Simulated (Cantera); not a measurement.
Cantera run, input and output.

```python
import numpy as np
import cantera as ct

gas = ct.Solution("gri30.yaml")
gas.TPX = 375, 500000, {'C2H6': 1, 'O2': 3.54, 'N2': 13.3}
inlet = ct.Reservoir(gas, clone=True)
gas.equilibrate("HP")  # start burning
reactor = ct.IdealGasConstPressureReactor(gas, energy="on", clone=False)
exhaust = ct.Reservoir(gas, clone=True)
tau = [0.05, 0.02, 0.0079, 0.0031, 0.0012, 0.00049, 0.0002, 7.8e-05, 3.1e-05][0]
for a, b in ((inlet, reactor), (reactor, exhaust)):
    ct.MassFlowController(a, b, mdot=lambda t: reactor.mass / tau)
net = ct.ReactorNet([reactor])
show = ['C2H6', 'O2', 'HCO', 'CH2O', 'H2O']

rows = []
print(f"{'tau/s':>10s}{'T/K':>9s}" + "".join(f"{s:>11s}" for s in show))
for tau in [0.05, 0.02, 0.0079, 0.0031, 0.0012, 0.00049, 0.0002, 7.8e-05, 3.1e-05]:
    net.initial_time = 0.0
    net.advance(30 * tau)
    before = gas.X
    net.advance(40 * tau)
    drift = np.max(np.abs(gas.X - before) / (gas.X + 1e-9))
    rows.append([gas.T, *gas[show].X, drift])
    print(f"{tau:10.3e}{gas.T:9.1f}" + "".join(f"{x:11.3e}" for x in gas[show].X))
```

It prints:

```
     tau/s      T/K       C2H6         O2        HCO       CH2O        H2O
 5.000e-02   2325.4  1.132e-07  6.253e-03  1.282e-08  3.118e-07  1.584e-01
 2.000e-02   2319.1  2.790e-07  6.863e-03  2.888e-08  7.001e-07  1.579e-01
 7.900e-03   2305.3  6.915e-07  7.839e-03  6.841e-08  1.466e-06  1.571e-01
 3.100e-03   2281.2  1.697e-06  9.313e-03  1.649e-07  2.827e-06  1.557e-01
 1.200e-03   2244.8  4.110e-06  1.138e-02  4.081e-07  5.243e-06  1.536e-01
 4.900e-04   2199.4  9.241e-06  1.386e-02  9.817e-07  9.554e-06  1.511e-01
 2.000e-04   2143.3  2.068e-05  1.694e-02  2.414e-06  1.852e-05  1.480e-01
 7.800e-05   2070.8  5.049e-05  2.129e-02  6.300e-06  4.084e-05  1.446e-01
 3.100e-05   1969.3  1.514e-04  2.914e-02  1.658e-05  1.089e-04  1.409e-01
```

Model: GRI-Mech 3.0 (53 species, 325 reactions), integrated in Cantera.
